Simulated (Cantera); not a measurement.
A closed system holds: 1 mol SiC, a varied amount of H2, at 4.00 mbar.

Points: T (K) = 1823, 1923, 2023, 2123, 2223, 2323, 2423, 2523, 2623, 2723, 2823; n(H2) (mol) = 0.45, 0.63, 0.88, 1.2, 1.7, 2.5, 3.5, 4.9, 6.8, 9.6.

Cantera's Mixture.equilibrate('TP', solver="vcs", rtol=1e-11, max_steps=5000) on the NASA tables stopped like this:

```
ERROR: FAILURE its = 5001!

*******************************************************************************
CanteraError thrown by MultiPhase::equilibrate:
VCS solver failed. Return code: -1
*******************************************************************************
```

Q: What got this run through?

A: Several could match; the one computed here: The failure is numerical, not chemical. The same input converged with solver="gibbs", rtol=1e-10, max_steps=50000, and the result passed a check of the equilibrium conditions:
```
   1823       0.45  SiC(b)
   1823       0.63  SiC(b)
   1823       0.88  SiC(b)
   1823        1.2  SiC(b)
   1823        1.7  SiC(b)
   1823        2.5  SiC(b)
   1823        3.5  SiC(b)
   1823        4.9  SiC(b)
   1823        6.8  SiC(b)
   1823        9.6  SiC(b)
   1923       0.45  SiC(b)
   1923       0.63  SiC(b)
   1923       0.88  SiC(b)
   1923        1.2  SiC(b)
   1923        1.7  SiC(b)
   1923        2.5  SiC(b)
   1923        3.5  SiC(b)
   1923        4.9  SiC(b)
   1923        6.8  SiC(b)
   1923        9.6  SiC(b)
   2023       0.45  SiC(b)
   2023       0.63  SiC(b)
   2023       0.88  SiC(b)
   2023        1.2  SiC(b)
   2023        1.7  SiC(b)
   2023        2.5  SiC(b)
   2023        3.5  SiC(b)
   2023        4.9  SiC(b)
   2023        6.8  SiC(b)
   2023        9.6  SiC(b)
   2123       0.45  C(gr) + SiC(b)
   2123       0.63  C(gr) + SiC(b)
   2123       0.88  C(gr) + SiC(b)
   2123        1.2  C(gr) + SiC(b)
   2123        1.7  C(gr) + SiC(b)
   2123        2.5  C(gr) + SiC(b)
   2123        3.5  C(gr) + SiC(b)
   2123        4.9  C(gr) + SiC(b)
   2123        6.8  C(gr) + SiC(b)
   2123        9.6  C(gr) + SiC(b)
   2223       0.45  C(gr) + SiC(b)
   2223       0.63  C(gr) + SiC(b)
   2223       0.88  C(gr) + SiC(b)
   2223        1.2  C(gr) + SiC(b)
   2223        1.7  C(gr) + SiC(b)
   2223        2.5  C(gr) + SiC(b)
   2223        3.5  C(gr) + SiC(b)
   2223        4.9  C(gr) + SiC(b)
   2223        6.8  C(gr) + SiC(b)
   2223        9.6  C(gr) + SiC(b)
   2323       0.45  C(gr) + SiC(b)
   2323       0.63  C(gr) + SiC(b)
   2323       0.88  C(gr) + SiC(b)
   2323        1.2  C(gr) + SiC(b)
   2323        1.7  C(gr) + SiC(b)
   2323        2.5  C(gr) + SiC(b)
   2323        3.5  C(gr) + SiC(b)
   2323        4.9  C(gr) + SiC(b)
   2323        6.8  C(gr) + SiC(b)
   2323        9.6  C(gr) + SiC(b)
   2423       0.45  C(gr) + SiC(b)
   2423       0.63  C(gr) + SiC(b)
   2423       0.88  C(gr) + SiC(b)
   2423        1.2  C(gr) + SiC(b)
   2423        1.7  C(gr) + SiC(b)
   2423        2.5  C(gr) + SiC(b)
   2423        3.5  C(gr) + SiC(b)
   2423        4.9  C(gr)
   2423        6.8  C(gr)
   2423        9.6  C(gr)
   2523       0.45  C(gr) + SiC(b)
   2523       0.63  C(gr) + SiC(b)
   2523       0.88  C(gr)
   2523        1.2  C(gr)
   2523        1.7  C(gr)
   2523        2.5  C(gr)
   2523        3.5  C(gr)
   2523        4.9  C(gr)
   2523        6.8  C(gr)
   2523        9.6  C(gr)
   2623       0.45  C(gr)
   2623       0.63  C(gr)
   2623       0.88  C(gr)
   2623        1.2  C(gr)
   2623        1.7  C(gr)
   2623        2.5  C(gr)
   2623        3.5  C(gr)
   2623        4.9  C(gr)
   2623        6.8  C(gr)
   2623        9.6  C(gr)
   2723       0.45  C(gr)
   2723       0.63  C(gr)
   2723       0.88  C(gr)
   2723        1.2  C(gr)
   2723        1.7  C(gr)
   2723        2.5  C(gr)
   2723        3.5  C(gr)
   2723        4.9  C(gr)
   2723        6.8  C(gr)
   2723        9.6  gas only
   2823       0.45  C(gr)
   2823       0.63  C(gr)
   2823       0.88  C(gr)
   2823        1.2  C(gr)
   2823        1.7  C(gr)
   2823        2.5  gas only
   2823        3.5  gas only
   2823        4.9  gas only
   2823        6.8  gas only
   2823        9.6  gas only
```

The gas is ideal and each condensed phase is pure.
